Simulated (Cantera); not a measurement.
**Equilibrium for silicon oxide and oxynitride deposition: TEOS + N2O**

Feed: 1 mol TEOS, a varied amount of N2O, held at 0.750 bar.

These are equilibrium values from Cantera (NASA tables, ideal gas, pure condensed phases), not measurements of a reactor. Candidate condensed phases: C, C6H6, C7H8, C8H18, H2O, Si, SiC, SiO2, Si2N2O, Si3N4; 151 gas species. The feed counts by its element totals alone. Mutual solubility and eutectic melting of coexisting phases are not modelled. The tables hold silica as quartz up to 1696 K and as liquid above; real silica turns to tridymite and cristobalite and melts near 1996 K. Equilibrium is a limit: real reactors are often held back by kinetics, nucleation or transport.

Stable condensed phases:

```
T in °C \ n(N2O) in mol
         0.19 0.37 0.71  1.4  2.7  5.1  9.9
   1252     A    B    B    B    B    C    D
   1152     A    A    A    A    A    A    D
   1052     A    A    A    A    A    A    D
    952     A    A    A    A    A    A    D
    852     A    A    A    A    A    A    D
    752     A    A    A    A    A    A    D
    652     A    A    A    A    A    A    D
    552     A    A    A    A    A    A    A
    452     A    A    A    A    A    A    A
    352     A    A    A    A    A    A    A
    252     A    A    A    A    A    A    A
```

A: C + SiO2; B: C + SiO2 + Si2N2O; C: SiO2 + Si2N2O; D: SiO2.
